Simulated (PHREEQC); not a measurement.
0.38 mol of Pyrite (FeS2) reacts with 1 kg of water holding 0.0085 mol/kgw MgCl2 at 25 °C by the database's rate law, with log area 0.1 (m² per mol), exponents 0.67, 0.5 (O2) and -0.11 (H+). Oxygen is held at 0.21 atm. No CO2 enters from the air. No other solid was allowed to form.

The numbers come from PHREEQC with the ion-association model, phreeqc.dat.

Q: Predict pH at time (s) = 5020, 50200, 79600, 2000000.

A: 
| time (s) | pH |
|---|---|
| 5020 | 5.53 |
| 50200 | 4.64 |
| 79600 | 4.47 |
| 2000000 | 3.33 |

Along this series the solution becomes supersaturated in solids that the run did not let form, among them Fe(OH)3(a). Complexes and solids missing from the database can't appear.
